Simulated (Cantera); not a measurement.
Feed: 1 mol CO, 0.09 mol NH3, equilibrated at 1802 °C and 0.133 bar.

Cantera equilibrium calculation (NASA polynomials, part measured and part estimated; ideal gas, pure solids and liquids). Kinetics and transport are ignored.

```json
[
 {"species": "CO", "before": "0.846", "after": "0.841"},
 {"species": "H2", "before": "0.113", "after": "0.118"},
 {"species": "N2", "before": "0.0381", "after": "0.0372"},
 {"species": "HCN", "before": "5.84e-5", "after": "0.00130"},
 {"species": "C2H2 (acetylene)", "before": "2.89e-7", "after": "0.000146"},
 {"species": "CO2", "before": "3.81e-5", "after": "1.71e-6"},
 {"species": "HNC", "before": "3.78e-6", "after": "8.40e-5"},
 {"species": "H2O", "before": "2.47e-5", "after": "1.16e-6"},
 {"species": "H", "before": "0.00245", "after": "0.00250"},
 {"species": "C(graphite), mol", "before": "0", "after": "0.00171"}
]
```
Gas species are given as mole fractions.

Problem. What was changed between the two runs?
(A) NH3 from 0.09 to 0.028 mol
(B) pressure from 0.133 bar to 10.0 mbar
(C) 0.0037 mol CH4 added
(D) NH3 from 0.09 to 0.46 mol

Solution. C, 0.0037 mol CH4 added
